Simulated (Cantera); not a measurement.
A perfectly stirred reactor is fed with 3.08 % C₂H₆, 9.79 % O₂, 87.1 % N₂, at 10.0 bar; it is adiabatic with a 450 K inlet, and is followed from long to short residence time, starting on the burning branch (τ in s: 0.1, 0.052, 0.026, 0.013, 0.0063, 0.0031, 0.0016, 0.00077, 0.00038, 0.00019, 9.5e-05, 4.7e-05, 2.3e-05).

Model: GRI-Mech 3.0 (53 species, 325 reactions), integrated in Cantera.

Problem. Predict: blow-out, bracketed by the residence times tried; x(C₂H₆) at τ = 0.100 s; x(O₂) at τ = 0.100 s; x(H₂) at τ = 0.100 s; x(CH₂CO) at τ = 0.100 s; x(CH₂O) at τ = 0.100 s; x(C₂H₆) at τ = 1.60 ms; x(O₂) at τ = 1.60 ms.

Solution. 
```json
{
  "blow_out_bracketed_by_the_residence_times_tried": "burning at 3.10 ms, out at 1.60 ms",
  "x(C₂H₆) at τ = 0.100 s": "1.58e-5",
  "x(O₂) at τ = 0.100 s": "0.000779",
  "x(H₂) at τ = 0.100 s": "0.00554",
  "x(CH₂CO) at τ = 0.100 s": "1.87e-5",
  "x(CH₂O) at τ = 0.100 s": "5.24e-6",
  "x(C₂H₆) at τ = 1.60 ms": "0.0308",
  "x(O₂) at τ = 1.60 ms": "0.0979"
}
```
